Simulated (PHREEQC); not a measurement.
Part of a PHREEQC output (ion-association model, wateq4f.dat) (species under 1e-09 mol/kgw left out):

```
Initial solution 1.

-----------------------------Solution composition------------------------------

	Elements           Molality       Moles

	F                 1.700e-01   1.700e-01

----------------------------Description of solution----------------------------

                                       pH  =   2.008      Charge balance
                                       pe  =   4.000
                        Activity of water  =   0.997
                 Ionic strength (mol/kgw)  =   1.077e-02
                       Mass of water (kg)  =   1.000e+00
                 Total alkalinity (eq/kg)  =  -1.700e-01
                       Temperature (°C)  =  25.00
                  Electrical balance (eq)  =  -8.953e-13
 Percent error, 100*(Cat-|An|)/(Cat+|An|)  =  -0.00
                               Iterations  =   9
                                  Total H  = 1.111824e+02
                                  Total O  = 5.550622e+01

----------------------------Distribution of species----------------------------

                                               Log       Log       Log    mole V
   Species          Molality    Activity  Molality  Activity     Gamma  cm³/mol

   H+              1.077e-02   9.815e-03    -1.968    -2.008    -0.041      0.00
   H2O             5.551e+01   9.974e-01     1.744    -0.001     0.000     18.07
F             1.700e-01
   HF              1.019e-01   1.022e-01    -0.992    -0.991     0.001     (0)
   H2F2            2.714e-02   2.720e-02    -1.566    -1.565     0.001     (0)
   F-              7.740e-03   6.941e-03    -2.111    -2.159    -0.047     (0)
   HF2-            3.034e-03   2.721e-03    -2.518    -2.565    -0.047     (0)

------------------------------Saturation indices-------------------------------

  Phase               SI** log IAP   log K(298 K,   1 atm)

  H2(g)           -12.02    -15.17   -3.15  H2
  H2O(g)           -1.51     -0.00    1.51  H2O
  O2(g)           -59.16    -62.05   -2.89  O2

**For a gas, SI = log10(fugacity). Fugacity = pressure * phi / 1 atm.
  For ideal gases, phi = 1.
```

**Question.** What share of the F does its main species hold, and what mean charge does dissolved F carry?

**Answer.** HF holds 60 % of the F; over all its species the charge per F is -0.06.

Precipitation was switched off in this run. Species that the database lacks are ignored. wateq4f.dat counts part of the HF as a dimer, H2F2, which phreeqc.dat doesn't know; its constant is uncertain. Rows of some solids may be left out of the saturation table. The pe isn't typed and stays at its default of 4, so the indices of metals, sulfur and redox gases mean little.
